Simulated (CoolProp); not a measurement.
The fluid at 381.67 K and 3.09 MPa (stagnation) flows isentropically through a choked orifice. The same conditions are run with several fluids, on thermodynamics alone (safety and materials aside).

The numbers come from the reference Helmholtz-energy equation of state of each fluid (hydrogen chloride: Thol 2018; CF3OCH3 (HFE-143m): Akasaka 2012; sulfur hexafluoride: Guder 2009; fluoroethane (R161): Wu 2012; nitrous oxide: Lemmon 2006) in CoolProp.

Problem. Rank hydrogen chloride, CF3OCH3 (HFE-143m), sulfur hexafluoride, fluoroethane (R161), nitrous oxide by throat to inlet pressure ratio, highest first.

Solution. CF3OCH3 (HFE-143m) (0.636), sulfur hexafluoride (0.605), fluoroethane (R161) (0.597), nitrous oxide (0.555), hydrogen chloride (0.531)

```
fluid                mass flux (kg/(m² s))  throat temperature (K)
-------------------  ---------------------  ----------------------
hydrogen chloride                     7490                   317.9
CF3OCH3 (HFE-143m)                   12700                   358.1
sulfur hexafluoride                  13800                   363.7
fluoroethane (R161)                   8440                   352.0
nitrous oxide                         7870                   335.9
```
